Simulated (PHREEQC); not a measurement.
Solution (25 °C): 4.1 mmol/kgw Cu(BF4)2 and 0.86 mmol/kgw H2SO4. Closed to the air; pH follows from the charge balance.

Computed with PHREEQC (ion-association model, wateq4f.dat).

Task: Give the saturation index SI = log(IAP/K) of Chalcanthite (CuSO4:5H2O), CuF2:2H2O (CuF2:2H2O), Cu(OH)2 (Cu(OH)2), before anything precipitates. Which could form?

Result: Chalcanthite -3.40; CuF2:2H2O -3.79; Cu(OH)2 -5.81. All of them are undersaturated. (pH 2.72.)

Real BF4- forms and hydrolyses slowly; the run takes it at equilibrium.

A positive SI says that a solid can form, not how fast.
